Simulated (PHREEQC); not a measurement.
Part of a PHREEQC output (ion-association model, wateq4f.dat) (species under 1e-09 mol/kgw left out):

```
Initial solution 1.

-----------------------------Solution composition------------------------------

	Elements           Molality       Moles

	As(5)             3.500e-02   3.500e-02
	C(4)              1.261e-05   1.261e-05  Equilibrium with CO2(g)
	Cl                3.030e-01   3.030e-01
	Fe(3)             2.100e-02   2.100e-02
	Na                7.000e-02   7.000e-02

----------------------------Description of solution----------------------------

                                       pH  =   0.872      Charge balance
                                       pe  =   4.000
                        Activity of water  =   0.990
                 Ionic strength (mol/kgw)  =   3.124e-01
                       Mass of water (kg)  =   1.000e+00
                 Total alkalinity (eq/kg)  =  -2.470e-01
                       Total CO2 (mol/kg)  =   1.261e-05
                       Temperature (°C)  =  25.00
                  Electrical balance (eq)  =   2.032e-10
 Percent error, 100*(Cat-|An|)/(Cat+|An|)  =   0.00
                               Iterations  =  22
                                  Total H  = 1.112876e+02
                                  Total O  = 5.564635e+01

----------------------------Distribution of species----------------------------

                                               Log       Log       Log    mole V
   Species          Molality    Activity  Molality  Activity     Gamma  cm³/mol

   H+              1.719e-01   1.342e-01    -0.765    -0.872    -0.107      0.00
   H2O             5.551e+01   9.901e-01     1.744    -0.004     0.000     18.07
As(5)         3.500e-02
   H3AsO4          3.318e-02   3.566e-02    -1.479    -1.448     0.031     (0)
   H2AsO4-         1.817e-03   1.331e-03    -2.741    -2.876    -0.135     (0)
   HAsO4-2         2.381e-09   6.862e-10    -8.623    -9.164    -0.540     (0)
C(4)          1.261e-05
   CO2             1.261e-05   1.355e-05    -4.899    -4.868     0.031     (0)
Cl            3.030e-01
   Cl-             2.833e-01   1.921e-01    -0.548    -0.717    -0.169     (0)
   FeCl+2          1.223e-02   3.111e-03    -1.913    -2.507    -0.595     (0)
   FeCl2+          3.643e-03   2.669e-03    -2.439    -2.574    -0.135     (0)
   FeCl3           4.770e-05   5.126e-05    -4.321    -4.290     0.031     (0)
Fe(3)         2.100e-02
   FeCl+2          1.223e-02   3.111e-03    -1.913    -2.507    -0.595     (0)
   Fe+3            4.974e-03   5.364e-04    -2.303    -3.271    -0.967     (0)
   FeCl2+          3.643e-03   2.669e-03    -2.439    -2.574    -0.135     (0)
   FeOH+2          1.004e-04   2.554e-05    -3.998    -4.593    -0.595     (0)
   FeCl3           4.770e-05   5.126e-05    -4.321    -4.290     0.031     (0)
   Fe2(OH)2+4      2.544e-06   1.756e-08    -5.594    -7.755    -2.161     (0)
   Fe(OH)2+        8.675e-08   6.239e-08    -7.062    -7.205    -0.143     (0)
Na            7.000e-02
   Na+             7.000e-02   5.060e-02    -1.155    -1.296    -0.141     (0)

------------------------------Saturation indices-------------------------------

  Phase               SI** log IAP   log K(298 K,   1 atm)

  As2O5(cr)       -11.11     -2.88    8.23  As2O5
  CO2(g)           -3.40     -4.87   -1.47  CO2
  Fe(OH)2.7Cl.3     1.90     -1.14   -3.04  Fe(OH)2.7Cl0.3
  Fe(OH)3(a)       -5.56     -0.67    4.89  Fe(OH)3
  Goethite          0.34     -0.66   -1.00  FeOOH
  H2(g)            -9.74    -12.89   -3.15  H2
  H2O(g)           -1.51     -0.00    1.51  H2O
  Halite           -3.59     -2.01    1.58  NaCl
  Hematite          2.69     -1.32   -4.01  Fe2O3
  Maghemite        -7.71     -1.32    6.39  Fe2O3
  Nahcolite       -11.10    -11.65   -0.55  NaHCO3
  Natron          -21.13    -22.44   -1.31  Na2CO3:10H2O
  O2(g)           -63.71    -66.60   -2.89  O2
  Scorodite        -2.97    -23.22  -20.25  FeAsO4:2H2O
  Thermonatrite   -22.53    -22.40    0.12  Na2CO3:H2O
  Trona           -33.26    -34.06   -0.80  NaHCO3:Na2CO3:2H2O

**For a gas, SI = log10(fugacity). Fugacity = pressure * phi / 1 atm.
  For ideal gases, phi = 1.
```

Q: What share of the As does its main species hold, and what mean charge does dissolved As carry?

A: H3AsO4 holds 95 % of the As; over all its species the charge per As is -0.05.

No solid was allowed to form. The solution is supersaturated, for example in Hematite (slow to form), Goethite (slow to form), so a real one may precipitate; this is no full list. The database's scorodite may be far more soluble than the real mineral, and it has no iron arsenate complexes; the constant wasn't checked at its source. Rows of some solids may be left out of the saturation table. The pe isn't typed and stays at its default of 4, so the indices of metals, sulfur and redox gases mean little.
